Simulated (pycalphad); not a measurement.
## Phase fractions of Si-62.2Fe (at.%)

CALPHAD calculation (pycalphad, COST 507 light-alloy database (1999)), 1 atm. These are 1990s assessments: newer ones move some temperatures and phases. Phase fractions are per mole of atoms. Kinetics are ignored, which matters at the lower temperatures.

| T (K) | liquid | FESI | FE2SI | FE5SI3 | ordered bcc (B2) |
|---|---|---|---|---|---|
| 1575 | 1.000 | - | - | - | - |
| 1500 | 0.907 | 0.093 | - | - | - |
| 1425 | - | 0.268 | 0.732 | - | - |
| 1350 | - | 0.024 | - | 0.976 | - |
| 1275 | - | 0.024 | - | 0.976 | - |
| 1200 | - | 0.024 | - | 0.976 | - |
| 1125 | - | 0.024 | - | 0.976 | - |
| 1050 | - | 0.401 | - | - | 0.599 |
| 975 | - | 0.407 | - | - | 0.593 |
| 900 | - | 0.414 | - | - | 0.586 |
| 825 | - | 0.422 | - | - | 0.578 |
| 750 | - | 0.433 | - | - | 0.567 |
| 675 | - | 0.440 | - | - | 0.560 |
| 600 | - | 0.441 | - | - | 0.559 |
| 525 | - | 0.438 | - | - | 0.562 |

Database names, with the compositions (at.%) that they take in these runs: FESI: Si 50 Fe 50; FE2SI: Fe 67 Si 33; FE5SI3: Fe 62 Si 38.
